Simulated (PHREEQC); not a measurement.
PHREEQC input (ion-association model, wateq4f.dat):

```
SOLUTION 1
  temp 20
  units mol/kgw
  pH 7 charge
  S(6) 0.2333
  Cu(2) 0.0033
  Cl 0.00015
  Na 0.00015
END
```

Output:

```
Initial solution 1.

-----------------------------Solution composition------------------------------

	Elements           Molality       Moles

	Cl                1.500e-04   1.500e-04
	Cu(2)             3.300e-03   3.300e-03
	Na                1.500e-04   1.500e-04
	S(6)              2.333e-01   2.333e-01

----------------------------Description of solution----------------------------

                                       pH  =   0.692      Charge balance
                                       pe  =   4.000
                        Activity of water  =   0.992
                 Ionic strength (mol/kgw)  =   2.974e-01
                       Mass of water (kg)  =   1.000e+00
                 Total alkalinity (eq/kg)  =  -4.600e-01
                       Temperature (°C)  =  20.00
                  Electrical balance (eq)  =  -3.463e-11
 Percent error, 100*(Cat-|An|)/(Cat+|An|)  =  -0.00
                               Iterations  =   9
                                  Total H  = 1.114724e+02
                                  Total O  = 5.643942e+01

----------------------------Distribution of species----------------------------

                                               Log       Log       Log    mole V
   Species          Molality    Activity  Molality  Activity     Gamma  cm³/mol

   H+              2.590e-01   2.030e-01    -0.587    -0.692    -0.106      0.00
   OH-             4.900e-14   3.316e-14   -13.310   -13.479    -0.170     (0)
   H2O             5.551e+01   9.916e-01     1.744    -0.004     0.000     18.05
Cl            1.500e-04
   Cl-             1.498e-04   1.024e-04    -3.825    -3.990    -0.165     (0)
   CuCl+           2.107e-07   1.455e-07    -6.676    -6.837    -0.161     (0)
   CuCl2           7.069e-12   7.570e-12   -11.151   -11.121     0.030     (0)
   CuCl3-          3.640e-18   2.513e-18   -17.439   -17.600    -0.161     (0)
   CuCl4-2         4.386e-24   1.147e-24   -23.358   -23.941    -0.583     (0)
Cu(2)         3.300e-03
   Cu+2            2.307e-03   6.771e-04    -2.637    -3.169    -0.532     (0)
   CuSO4           9.930e-04   1.063e-03    -3.003    -2.973     0.030     (0)
   CuCl+           2.107e-07   1.455e-07    -6.676    -6.837    -0.161     (0)
   CuOH+           4.788e-11   3.306e-11   -10.320   -10.481    -0.161     (0)
   CuCl2           7.069e-12   7.570e-12   -11.151   -11.121     0.030     (0)
   Cu2(OH)2+2      9.861e-16   2.887e-16   -15.006   -15.539    -0.533     (0)
   Cu(OH)2         3.150e-16   3.374e-16   -15.502   -15.472     0.030     (0)
   CuCl3-          3.640e-18   2.513e-18   -17.439   -17.600    -0.161     (0)
   CuCl4-2         4.386e-24   1.147e-24   -23.358   -23.941    -0.583     (0)
   Cu(OH)3-        1.350e-28   9.927e-29   -27.870   -28.003    -0.133     (0)
   Cu(OH)4-2       3.304e-40   0.000e+00   -39.481   -40.014    -0.533     (0)
H(0)          5.734e-13
   H2              2.867e-13   3.070e-13   -12.543   -12.513     0.030     (0)
Na            1.500e-04
   Na+             1.444e-04   1.050e-04    -3.840    -3.979    -0.139     (0)
   NaSO4-          5.606e-06   4.058e-06    -5.251    -5.392    -0.140     (0)
O(0)          0.000e+00
   O2              0.000e+00   0.000e+00   -69.033   -69.003     0.030     (0)
S(6)          2.333e-01
   HSO4-           2.010e-01   1.413e-01    -0.697    -0.850    -0.153     (0)
   SO4-2           3.132e-02   7.967e-03    -1.504    -2.099    -0.595     (0)
   CuSO4           9.930e-04   1.063e-03    -3.003    -2.973     0.030     (0)
   NaSO4-          5.606e-06   4.058e-06    -5.251    -5.392    -0.140     (0)

------------------------------Saturation indices-------------------------------

  Phase               SI** log IAP   log K(293 K,   1 atm)

  Antlerite       -17.14     -8.85    8.29  Cu3(OH)4SO4
  Atacamite       -15.84     -8.26    7.57  Cu2(OH)3Cl
  Brochantite     -25.98    -10.64   15.34  Cu4(OH)6SO4
  Chalcanthite     -2.63     -5.29   -2.66  CuSO4:5H2O
  Cu(OH)2         -10.62     -1.79    8.83  Cu(OH)2
  CuOCuSO4        -19.03     -7.06   11.97  CuO:CuSO4
  CuSO4            -8.50     -5.27    3.24  CuSO4
  H2(g)            -9.38    -12.51   -3.13  H2
  H2O(g)           -1.65     -0.00    1.64  H2O
  Halite           -9.54     -7.97    1.57  NaCl
  Langite         -27.93    -10.65   17.29  Cu4(OH)6SO4:H2O
  Melanothallite  -15.03    -11.15    3.88  CuCl2
  Mirabilite       -8.74    -10.09   -1.35  Na2SO4:10H2O
  O2(g)           -66.15    -69.00   -2.85  O2
  Tenorite         -9.60     -1.79    7.81  CuO
  Thenardite       -9.88    -10.06   -0.17  Na2SO4

**For a gas, SI = log10(fugacity). Fugacity = pressure * phi / 1 atm.
  For ideal gases, phi = 1.
```

This is a speciation only: nothing precipitates in the calculation. Complexes and solids missing from the database can't appear. Rows of some solids may be left out of the saturation table. The pe isn't typed and stays at its default of 4, so the indices of metals, sulfur and redox gases mean little.
